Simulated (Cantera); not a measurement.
An adiabatic, constant-volume homogeneous reactor starts with C₂H₄ : O₂ : N₂ = 1 : 4.17 : 15.7 (molar parts), at 1025 K and 750 Torr. Integrator tolerance rtol = 1e-08.

Cantera simulation using GRI-Mech 3.0 (53 species, 325 reactions); the numbers are that mechanism's predictions, not measurements. GRI-Mech 3.0 was tuned for natural gas; its chemistry of ethylene as a main component is partial and can be far from experiment.

What does this change do: pressure from 750 Torr to 2480 Torr?


```json
[
 {"quantity": "time of steepest temperature rise", "before": "76.4 ms", "after": "86.0 ms"},
 {"quantity": "temperature at 0.400 s", "before": "2702 K", "after": "2767 K"},
 {"quantity": "equilibrium temperature", "before": "2702 K", "after": "2767 K"},
 {"quantity": "x(C₂H₄) at 0.400 s", "before": "<1e-12 (gas-phase equilibrium <1e-12)", "after": "<1e-12 (gas-phase equilibrium <1e-12)"},
 {"quantity": "x(O₂) at 0.400 s", "before": "0.0533 (gas-phase equilibrium 0.0533)", "after": "0.0513 (gas-phase equilibrium 0.0513)"},
 {"quantity": "x(CH₂CO) at 0.400 s", "before": "<1e-12 (gas-phase equilibrium <1e-12)", "after": "<1e-12 (gas-phase equilibrium <1e-12)"},
 {"quantity": "x(CH₃) at 0.400 s", "before": "<1e-12 (gas-phase equilibrium <1e-12)", "after": "<1e-12 (gas-phase equilibrium <1e-12)"},
 {"quantity": "x(CH₂) at 0.400 s", "before": "<1e-12 (gas-phase equilibrium <1e-12)", "after": "<1e-12 (gas-phase equilibrium <1e-12)"}
]
```

What does this change do: N2 15.7 to 25 parts?


```tsv
quantity	before	after
time of steepest temperature rise	76.4 ms	0.108 s
temperature at 0.400 s	2702 K	2405 K
equilibrium temperature	2702 K	2405 K
x(C₂H₄) at 0.400 s	<1e-12 (gas-phase equilibrium <1e-12)	<1e-12 (gas-phase equilibrium <1e-12)
x(O₂) at 0.400 s	0.0533 (gas-phase equilibrium 0.0533)	0.0357 (gas-phase equilibrium 0.0357)
x(CH₂CO) at 0.400 s	<1e-12 (gas-phase equilibrium <1e-12)	<1e-12 (gas-phase equilibrium <1e-12)
x(CH₃) at 0.400 s	<1e-12 (gas-phase equilibrium <1e-12)	<1e-12 (gas-phase equilibrium <1e-12)
x(CH₂) at 0.400 s	<1e-12 (gas-phase equilibrium <1e-12)	<1e-12 (gas-phase equilibrium <1e-12)
```
